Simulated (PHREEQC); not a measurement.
PHREEQC input (ion-association model, phreeqc.dat):

```
SOLUTION 1
  temp 20
  units mol/kgw
  pH 7 charge
  F 0.068
  Cl 0.115
  Na 0.013
  Cu(2) 0.051
  C(4) 1 CO2(g) -1
END
```

Output:

```
Initial solution 1.

-----------------------------Solution composition------------------------------

	Elements           Molality       Moles

	C(4)              3.771e-03   3.771e-03  Equilibrium with CO2(g)
	Cl                1.150e-01   1.150e-01
	Cu(2)             5.100e-02   5.100e-02
	F                 6.800e-02   6.800e-02
	Na                1.300e-02   1.300e-02

----------------------------Description of solution----------------------------

                                       pH  =   2.078      Charge balance
                                       pe  =   4.000
    Specific Conductance (µS/cm,  20°C)  = 12233
                        Density (g/cm³)  =   1.00563
                               Volume (L)  =   1.00349
                        Activity of water  =   0.996
                 Ionic strength (mol/kgw)  =   1.649e-01
                       Mass of water (kg)  =   1.000e+00
                 Total alkalinity (eq/kg)  =  -6.800e-02
                       Total CO2 (mol/kg)  =   3.771e-03
                       Temperature (°C)  =  20.00
                  Electrical balance (eq)  =  -1.518e-12
 Percent error, 100*(Cat-|An|)/(Cat+|An|)  =  -0.00
                               Iterations  =   9
                                  Total H  = 1.110804e+02
                                  Total O  = 5.551376e+01

----------------------------Distribution of species----------------------------

                                               Log       Log       Log    mole V
   Species          Molality    Activity  Molality  Activity     Gamma  cm³/mol

   H+              1.036e-02   8.354e-03    -1.985    -2.078    -0.093      0.00
   OH-             1.127e-12   8.159e-13   -11.948   -12.088    -0.140     -3.81
   H2O             5.551e+01   9.957e-01     1.744    -0.002     0.000     18.05
C(4)          3.771e-03
   CO2             3.768e-03   3.914e-03    -2.424    -2.407     0.016     34.19
   CuHCO3+         2.032e-06   1.538e-06    -5.692    -5.813    -0.121     (0)
   HCO3-           2.550e-07   1.936e-07    -6.593    -6.713    -0.120     25.02
   (CO2)2          2.285e-07   2.373e-07    -6.641    -6.625     0.016     68.37
   NaHCO3          1.063e-09   1.104e-09    -8.974    -8.957     0.016      1.80
   CuCO3           7.996e-11   8.306e-11   -10.097   -10.081     0.016     (0)
   CO3-2           2.935e-15   9.762e-16   -14.532   -15.010    -0.478     -4.26
   NaCO3-          1.831e-16   1.385e-16   -15.737   -15.858    -0.121     -0.45
   Cu(CO3)2-2      3.113e-22   1.021e-22   -21.507   -21.991    -0.484     (0)
Cl            1.150e-01
   Cl-             1.111e-01   8.129e-02    -0.954    -1.090    -0.136     18.24
   CuCl+           3.679e-03   2.702e-03    -2.434    -2.568    -0.134      2.44
   CuCl2           1.075e-04   1.117e-04    -3.969    -3.952     0.016     24.79
   CuCl3-          4.007e-08   2.943e-08    -7.397    -7.531    -0.134     (0)
   CuCl4-2         3.319e-11   1.066e-11   -10.479   -10.972    -0.493     (0)
Cu(2)         5.100e-02
   Cu+2            4.536e-02   1.584e-02    -1.343    -1.800    -0.457    -25.81
   CuCl+           3.679e-03   2.702e-03    -2.434    -2.568    -0.134      2.44
   CuF+            1.852e-03   1.401e-03    -2.732    -2.853    -0.121     (0)
   CuCl2           1.075e-04   1.117e-04    -3.969    -3.952     0.016     24.79
   CuHCO3+         2.032e-06   1.538e-06    -5.692    -5.813    -0.121     (0)
   CuCl3-          4.007e-08   2.943e-08    -7.397    -7.531    -0.134     (0)
   CuOH+           2.571e-08   1.888e-08    -7.590    -7.724    -0.134     (0)
   Cu2(OH)2+2      2.872e-10   9.417e-11    -9.542   -10.026    -0.484     (0)
   CuCO3           7.996e-11   8.306e-11   -10.097   -10.081     0.016     (0)
   CuCl4-2         3.319e-11   1.066e-11   -10.479   -10.972    -0.493     (0)
   Cu(OH)2         4.527e-12   4.702e-12   -11.344   -11.328     0.016     (0)
   Cu(CO3)2-2      3.113e-22   1.021e-22   -21.507   -21.991    -0.484     (0)
   Cu(OH)3-        4.462e-23   3.377e-23   -22.350   -22.471    -0.121     (0)
   Cu(OH)4-2       2.449e-33   8.030e-34   -32.611   -33.095    -0.484     (0)
F             6.800e-02
   HF              5.620e-02   5.837e-02    -1.250    -1.234     0.016     12.26
   F-              7.032e-03   5.093e-03    -2.153    -2.293    -0.140     -1.05
   CuF+            1.852e-03   1.401e-03    -2.732    -2.853    -0.121     (0)
   HF2-            1.446e-03   1.094e-03    -2.840    -2.961    -0.121     22.15
   NaF             2.779e-05   2.887e-05    -4.556    -4.540     0.016      7.06
H(0)          1.001e-15
   H2              5.004e-16   5.197e-16   -15.301   -15.284     0.016     28.61
Na            1.300e-02
   Na+             1.297e-02   9.850e-03    -1.887    -2.007    -0.120     -1.25
   NaF             2.779e-05   2.887e-05    -4.556    -4.540     0.016      7.06
   NaHCO3          1.063e-09   1.104e-09    -8.974    -8.957     0.016      1.80
   NaCO3-          1.831e-16   1.385e-16   -15.737   -15.858    -0.121     -0.45
   NaOH            7.737e-25   8.036e-25   -24.111   -24.095     0.016     (0)
O(0)          0.000e+00
   O2              0.000e+00   0.000e+00   -63.473   -63.456     0.016     29.98

------------------------------Saturation indices-------------------------------

  Phase               SI** log IAP   log K(293 K,   1 atm)

  CO2(g)           -1.00     -2.41   -1.41  CO2	 Pressure   0.1 atm, phi 0.999
  H2(g)           -12.20    -15.28   -3.09  H2
  H2O(g)           -1.64     -0.00    1.63  H2O
  Halite           -4.66     -3.10    1.57  NaCl
  O2(g)           -60.60    -63.46   -2.85  O2

**For a gas, SI = log10(fugacity). Fugacity = pressure * phi / 1 atm.
  For ideal gases, phi = 1.
```

No solid was allowed to form. Rows of some solids may be left out of the saturation table. The pe isn't typed and stays at its default of 4, so the indices of metals, sulfur and redox gases mean little. The printed conductance leaves out ions that have no diffusion coefficient in the database.
